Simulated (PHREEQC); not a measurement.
PHREEQC input (ion-association model, phreeqc.dat):

```
SOLUTION 1
  temp 85
  units mol/kgw
  pH 7 charge
  S(6) 0.0012
  Mg 0.2512
  C(4) 0.00092
  Na 0.00092
  Cl 0.5
END
```

Output:

```
Initial solution 1.

-----------------------------Solution composition------------------------------

	Elements           Molality       Moles

	C(4)              9.200e-04   9.200e-04
	Cl                5.000e-01   5.000e-01
	Mg                2.512e-01   2.512e-01
	Na                9.200e-04   9.200e-04
	S(6)              1.200e-03   1.200e-03

----------------------------Description of solution----------------------------

                                       pH  =   6.562      Charge balance
                                       pe  =   4.000
    Specific Conductance (µS/cm,  85°C)  = 93482
                        Density (g/cm³)  =   0.98834
                               Volume (L)  =   1.03611
                        Activity of water  =   0.987
                 Ionic strength (mol/kgw)  =   7.504e-01
                       Mass of water (kg)  =   1.000e+00
                 Total alkalinity (eq/kg)  =   9.200e-04
                       Total CO2 (mol/kg)  =   9.200e-04
                       Temperature (°C)  =  85.00
                  Electrical balance (eq)  =   9.595e-17
 Percent error, 100*(Cat-|An|)/(Cat+|An|)  =   0.00
                               Iterations  =  10
                                  Total H  = 1.110133e+02
                                  Total O  = 5.551377e+01

----------------------------Distribution of species----------------------------

                                               Log       Log       Log    mole V
   Species          Molality    Activity  Molality  Activity     Gamma  cm³/mol

   OH-             2.034e-06   1.152e-06    -5.692    -5.939    -0.247     -2.68
   H+              3.766e-07   2.745e-07    -6.424    -6.562    -0.137      0.00
   H2O             5.551e+01   9.872e-01     1.744    -0.006     0.000     18.60
C(4)          9.200e-04
   MgHCO3+         4.559e-04   2.684e-04    -3.341    -3.571    -0.230      6.34
   HCO3-           3.404e-04   2.180e-04    -3.468    -3.662    -0.194     27.93
   CO2             1.160e-04   1.379e-04    -3.936    -3.860     0.075     37.74
   MgCO3           7.204e-06   8.563e-06    -5.142    -5.067     0.075    -17.08
   CO3-2           3.511e-07   5.903e-08    -6.455    -7.229    -0.774     -6.24
   NaHCO3          4.877e-08   5.796e-08    -7.312    -7.237     0.075      1.80
   NaCO3-          1.177e-08   8.564e-09    -7.929    -8.067    -0.138      4.60
   (CO2)2          1.203e-09   1.430e-09    -8.920    -8.845     0.075     75.48
Cl            5.000e-01
   Cl-             5.000e-01   2.947e-01    -0.301    -0.531    -0.230     18.39
H(0)          5.457e-25
   H2              2.729e-25   3.243e-25   -24.564   -24.489     0.075     28.57
Mg            2.512e-01
   Mg+2            2.496e-01   6.049e-02    -0.603    -1.218    -0.616    -22.15
   MgSO4           1.034e-03   1.229e-03    -2.986    -2.911     0.075      7.06
   MgHCO3+         4.559e-04   2.684e-04    -3.341    -3.571    -0.230      6.34
   MgOH+           1.068e-04   7.185e-05    -3.971    -4.144    -0.172     (0)
   MgCO3           7.204e-06   8.563e-06    -5.142    -5.067     0.075    -17.08
Na            9.200e-04
   Na+             9.198e-04   6.273e-04    -3.036    -3.203    -0.166      0.98
   NaSO4-          1.613e-07   1.033e-07    -6.792    -6.986    -0.194     18.02
   NaHCO3          4.877e-08   5.796e-08    -7.312    -7.237     0.075      1.80
   NaCO3-          1.177e-08   8.564e-09    -7.929    -8.067    -0.138      4.60
   NaOH            6.079e-20   7.226e-20   -19.216   -19.141     0.075     (0)
O(0)          8.559e-28
   O2              4.279e-28   5.087e-28   -27.369   -27.294     0.075     33.36
S(6)          1.200e-03
   MgSO4           1.034e-03   1.229e-03    -2.986    -2.911     0.075      7.06
   SO4-2           1.661e-04   2.394e-05    -3.780    -4.621    -0.841     20.20
   NaSO4-          1.613e-07   1.033e-07    -6.792    -6.986    -0.194     18.02
   HSO4-           4.155e-09   3.023e-09    -8.381    -8.520    -0.138     42.45

------------------------------Saturation indices-------------------------------

  Phase               SI** log IAP   log K(358 K,   1 atm)

  CO2(g)           -1.94     -3.86   -1.92  CO2
  H2(g)           -21.37    -24.49   -3.12  H2
  H2O(g)           -0.25     -0.01    0.25  H2O
  Halite           -5.34     -3.73    1.61  NaCl
  O2(g)           -24.18    -27.29   -3.11  O2

**For a gas, SI = log10(fugacity). Fugacity = pressure * phi / 1 atm.
  For ideal gases, phi = 1.
```

No solid was allowed to form. The ionic strength is past about 0.7 mol/kgw, beyond the range of this activity model, so the values are rough. Species that the database lacks are ignored. Away from 25 °C the constants follow the database's enthalpies or fits; those with neither stay at their 25 °C values. Rows of some solids may be left out of the saturation table. The pe isn't typed and stays at its default of 4, so the indices of metals, sulfur and redox gases mean little. Solids whose constants lack an enthalpy keep their 25 °C log K in the table.
